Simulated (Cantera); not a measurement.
A closed system holds: 1 mol CHF3, 0.17 mol CH4, at 900 °C and 4.10e-5 bar.

Method: chemical equilibrium by Gibbs-energy minimisation in Cantera with the NASA 1993 tables (ideal gas, pure condensed phases). Candidate condensed phases: C, C6H6, C7H8, C8H18; 95 gas species. Gases not in the tables: C2F6 and larger saturated fluorocarbons. Equilibrium is a limit: real reactors are often held back by kinetics, nucleation or transport.

Base state: HF 0.836, CF4 0.164 (mole fractions); condensed: C(graphite).

### Question
What changes in the equilibrium state with this change: CHF3 replaced by CF4?

### Answer
```json
[
 {"species": "CF4", "before": "0.164", "after": "0.550"},
 {"species": "HF", "before": "0.836", "after": "0.450"},
 {"species": "C(graphite), mol", "before": "0.840", "after": "0.340"}
]
```

### Question
What changes in the equilibrium state with this change: CHF3 replaced by CH3Cl?

### Answer
```csv
species,before,after
H2,<1e-9,0.573
HCl,0,0.427
H,<1e-9,1.39e-5
HF,0.836,0
CF4,0.164,0
"C(graphite), mol",0.840,1.17
```
